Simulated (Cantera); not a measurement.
Metals in furnace atmospheres: Fe + NH₃ + CO

Charge: 1 mol Fe, 11 mol NH₃, 2.4 mol CO, at 100 Pa.

These are equilibrium values from Cantera (NASA tables, ideal gas, pure condensed phases), not measurements of a reactor. Candidate condensed phases: C, C₆H₆, C₇H₈, C₈H₁₈, Fe, Fe(CO)₅, FeO, Fe(OH)₂, Fe(OH)₃, Fe₂O₃, Fe₃O₄, H₂O; 140 gas species. Rates play no part.

```csv
T (K),log p H₂,log p N₂,log p CO,log p Fe,log p H,log p H₂O,log p HCN,log p CH₄,n Fe(γ),n Fe(δ)
1200,-3.17,-3.65,-4.01,-10.30,-8.29,-8.12,-8.18,-8.78,1.000,0
1250,-3.17,-3.65,-4.01,-9.61,-7.90,-8.15,-8.16,-9.15,1.000,0
1300,-3.17,-3.65,-4.01,-8.96,-7.54,-8.16,-8.15,-9.50,1.000,0
1350,-3.17,-3.65,-4.01,-8.37,-7.21,-8.17,-8.15,-9.83,1.000,0
1400,-3.17,-3.65,-4.01,-7.81,-6.90,-8.17,-8.15,-10.14,1.000,0
1450,-3.17,-3.65,-4.01,-7.30,-6.61,-8.17,-8.15,-10.43,0.999,0
1500,-3.17,-3.65,-4.01,-6.82,-6.34,-8.17,-8.16,-10.70,0.996,0
1550,-3.17,-3.65,-4.01,-6.38,-6.09,-8.17,-8.16,-10.96,0.990,0
1600,-3.17,-3.65,-4.01,-5.96,-5.85,-8.17,-8.16,-11.19,0.973,0
1650,-3.17,-3.65,-4.01,-5.57,-5.63,-8.17,-8.17,-11.42,0.934,0
1700,-3.17,-3.65,-4.01,-5.20,-5.42,-8.18,-8.17,-11.63,0,0.845
1750,-3.18,-3.65,-4.01,-4.86,-5.22,-8.18,-8.18,-11.84,0,0.654
1800,-3.19,-3.66,-4.02,-4.53,-5.04,-8.20,-8.20,-12.05,0,0.256
1850,-3.19,-3.67,-4.03,-4.41,-4.87,-8.21,-8.21,-12.24,0,0
```
log p: log10 of the partial pressure in bar; n: condensed amount in mol.

From 1200 K to 1650 K the condensed part is Fe(γ). From 1700 K to 1800 K the condensed part is Fe(δ). At 1850 K nothing is condensed. The main Fe-bearing gas is Fe throughout.
